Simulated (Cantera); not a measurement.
Cantera run:

```python
import numpy as np
import cantera as ct

gas_names = """
    O K O3 SO2
""".split()
cond_names = """
    K2SO4(a) K2SO4(b) K2SO4(L) S(cr1) S(cr2) S(L) K(cr) K(L)
""".split()


# ... load() reads the species with a 1 bar reference pressure and builds the phases ...
species = {s.name: s for s in load("nasa_gas.yaml", gas_names) + load("nasa_condensed.yaml", cond_names)}
# Each term lists the table entries of one substance; the one whose range holds T is used.
reactions = {
    'K2SO4 = 4 O(g) + S + 2 K(g)':
        [(-1, ['K2SO4(a)', 'K2SO4(b)', 'K2SO4(L)']), (4, ['O']), (1, ['S(cr1)', 'S(cr2)', 'S(L)']), (2, ['K'])],
    '6 K + 2 O3(g) + 3 SO2(g) = 3 K2SO4':
        [(-6, ['K(cr)', 'K(L)']), (-2, ['O3']), (-3, ['SO2']), (3, ['K2SO4(a)', 'K2SO4(b)', 'K2SO4(L)'])],
}


def pick(names, T):
    return next(species[n] for n in names if species[n].thermo.min_temp <= T <= species[n].thermo.max_temp)


results = []
for label, terms in reactions.items():
    print(label)
    print("     T/K   dH/kJ  dS/(J/K)   dG/kJ   log10 K")
    for T in [450, 500, 550, 600, 650, 700, 750, 800, 850, 900, 950]:
        used = [(nu, pick(names, T)) for nu, names in terms]
        dH = sum(nu * s.thermo.h(T) for nu, s in used) / 1e6
        dS = sum(nu * s.thermo.s(T) for nu, s in used) / 1e3
        dG = dH - T * dS / 1e3
        logK = -dG * 1e6 / (ct.gas_constant * T * np.log(10))
        results.append((label, T, dH, dS, dG, logK, [s.name for _, s in used]))
        print(f"{T:8g} {dH:8.1f} {dS:8.1f} {dG:8.1f} {logK:8.2f}")
```

Output:

```
K2SO4 = 4 O(g) + S + 2 K(g)
     T/K   dH/kJ  dS/(J/K)   dG/kJ   log10 K
     450   2616.6    832.6   2241.9  -260.23
     500   2617.1    833.6   2200.3  -229.86
     550   2617.2    833.9   2158.6  -205.00
     600   2616.9    833.4   2116.9  -184.29
     650   2616.1    832.1   2075.3  -166.77
     700   2614.9    830.2   2033.7  -151.75
     750   2613.2    827.9   1992.2  -138.75
     800   2611.2    825.3   1950.9  -127.38
     850   2608.9    822.5   1909.7  -117.35
     900   2598.9    811.0   1869.1  -108.48
     950   2597.5    809.4   1828.6  -100.54
6 K + 2 O3(g) + 3 SO2(g) = 3 K2SO4
     T/K   dH/kJ  dS/(J/K)   dG/kJ   log10 K
     450  -3715.8  -1113.9  -3214.5   373.13
     500  -3713.0  -1108.1  -3159.0   330.01
     550  -3709.6  -1101.5  -3103.7   294.76
     600  -3705.5  -1094.3  -3048.8   265.42
     650  -3700.6  -1086.6  -2994.3   240.62
     700  -3694.9  -1078.2  -2940.2   219.40
     750  -3688.5  -1069.3  -2886.5   201.03
     800  -3681.1  -1059.8  -2833.3   184.99
     850  -3673.0  -1049.9  -2780.5   170.87
     900  -3641.8  -1013.6  -2729.5   158.41
     950  -3636.0  -1007.4  -2679.0   147.30
```

Standard-state values (1 bar) from the NASA 1993 polynomials, evaluated with Cantera. Condensed species are held in their standard states even where they would react or evaporate.
